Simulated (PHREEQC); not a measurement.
Consider water at 7.5 °C with 1.2 mmol/kgw H3AsO3, 1.4 mmol/kgw H3PO4 and 100 mmol/kgw CaCl2. Closed to the air; pH follows from the charge balance.

Model: ion-association model, wateq4f.dat, run in PHREEQC.

```json
[
 {"quantity": "pH", "before": "2.98", "after": "6.15"},
 {"quantity": "H4AsO3+ (mol/kgw)", "before": "8.98e-7", "after": "6.03e-10"},
 {"quantity": "H2AsO3- (mol/kgw)", "before": "5.89e-10", "after": "8.77e-7"},
 {"quantity": "SI of Arsenolite (As2O3)", "before": "-4.07", "after": "-4.07"},
 {"quantity": "SI of Portlandite (Ca(OH)2)", "before": "-19.79", "after": "-13.44"}
]
```

Question: Name the change that produced these shifts.
A) diluted 5-fold with water
B) H3AsO3 replaced by NaAsO2 at the same molality
C) diluted 10-fold with water
D) H3PO4 left out

Answer: D, H3PO4 left out

No solid was allowed to form. H3PO4, which wateq4f.dat lacks, is added to it with the constant of phreeqc.dat. Constants without temperature data keep their 25 °C values here.
